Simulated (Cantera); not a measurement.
# Adiabatic ignition

An adiabatic, constant-volume homogeneous reactor starts with C2H4 : O2 : N2 = 1 : 1.67 : 6.27 (molar parts), at 1750 K and 7.90 bar.

Model: GRI-Mech 3.0 (53 species, 325 reactions), integrated in Cantera. GRI-Mech 3.0 was tuned for natural gas; its chemistry of ethylene as a main component is partial and can be far from experiment. Above 3000 K some thermodynamic fits are extrapolated.

```json
[
 {"t (s)": "3.00e-6", "T (K)": "3370", "P (bar)": "17.9", "x C2H4": "<1e-12", "x O2": "0.000980", "x O": "0.00241", "x CH4": "1.39e-10", "x H2": "0.0828"},
 {"t (s)": "6.46e-6", "T (K)": "3350", "P (bar)": "17.8", "x C2H4": "<1e-12", "x O2": "0.00101", "x O": "0.00251", "x CH4": "9.14e-11", "x H2": "0.0831"},
 {"t (s)": "1.39e-5", "T (K)": "3344", "P (bar)": "17.8", "x C2H4": "<1e-12", "x O2": "0.000962", "x O": "0.00242", "x CH4": "9.46e-11", "x H2": "0.0837"},
 {"t (s)": "3.00e-5", "T (K)": "3341", "P (bar)": "17.8", "x C2H4": "<1e-12", "x O2": "0.000933", "x O": "0.00236", "x CH4": "9.67e-11", "x H2": "0.0841"},
 {"t (s)": "6.46e-5", "T (K)": "3341", "P (bar)": "17.8", "x C2H4": "<1e-12", "x O2": "0.000930", "x O": "0.00235", "x CH4": "9.69e-11", "x H2": "0.0842"},
 {"t (s)": "0.000139", "T (K)": "3341", "P (bar)": "17.8", "x C2H4": "<1e-12", "x O2": "0.000929", "x O": "0.00235", "x CH4": "9.69e-11", "x H2": "0.0842"},
 {"t (s)": "0.000300", "T (K)": "3341", "P (bar)": "17.8", "x C2H4": "<1e-12", "x O2": "0.000929", "x O": "0.00235", "x CH4": "9.69e-11", "x H2": "0.0842"},
 {"t (s)": "0.000646", "T (K)": "3341", "P (bar)": "17.8", "x C2H4": "<1e-12", "x O2": "0.000929", "x O": "0.00235", "x CH4": "9.69e-11", "x H2": "0.0842"},
 {"t (s)": "0.00139", "T (K)": "3341", "P (bar)": "17.8", "x C2H4": "<1e-12", "x O2": "0.000929", "x O": "0.00235", "x CH4": "9.69e-11", "x H2": "0.0842"},
 {"t (s)": "0.00300", "T (K)": "3341", "P (bar)": "17.8", "x C2H4": "<1e-12", "x O2": "0.000929", "x O": "0.00235", "x CH4": "9.69e-11", "x H2": "0.0842"},
 {"t (s)": "0.00646", "T (K)": "3341", "P (bar)": "17.8", "x C2H4": "<1e-12", "x O2": "0.000929", "x O": "0.00235", "x CH4": "9.69e-11", "x H2": "0.0842"},
 {"t (s)": "0.0139", "T (K)": "3341", "P (bar)": "17.8", "x C2H4": "<1e-12", "x O2": "0.000929", "x O": "0.00235", "x CH4": "9.69e-11", "x H2": "0.0842"},
 {"t (s)": "0.0300", "T (K)": "3341", "P (bar)": "17.8", "x C2H4": "<1e-12", "x O2": "0.000929", "x O": "0.00235", "x CH4": "9.69e-11", "x H2": "0.0842"},
 {"t (s)": "0.0646", "T (K)": "3341", "P (bar)": "17.8", "x C2H4": "<1e-12", "x O2": "0.000929", "x O": "0.00235", "x CH4": "9.69e-11", "x H2": "0.0842"},
 {"t (s)": "0.139", "T (K)": "3341", "P (bar)": "17.8", "x C2H4": "<1e-12", "x O2": "0.000929", "x O": "0.00235", "x CH4": "9.69e-11", "x H2": "0.0842"},
 {"t (s)": "0.300", "T (K)": "3341", "P (bar)": "17.8", "x C2H4": "<1e-12", "x O2": "0.000929", "x O": "0.00235", "x CH4": "9.69e-11", "x H2": "0.0842"}
]
```
x: mole fraction; the columns are a selection and need not sum to one.

| Item | Value |
|---|---|
| time of steepest temperature rise | 1.84 µs |
| temperature at 0.300 s | 3341 K |
| equilibrium temperature | 3341 K |
| x(C2H4) at 0.300 s | <1e-12 (gas-phase equilibrium <1e-12) |
| x(O2) at 0.300 s | 0.000929 (gas-phase equilibrium 0.000929) |
| x(O) at 0.300 s | 0.00235 (gas-phase equilibrium 0.00235) |
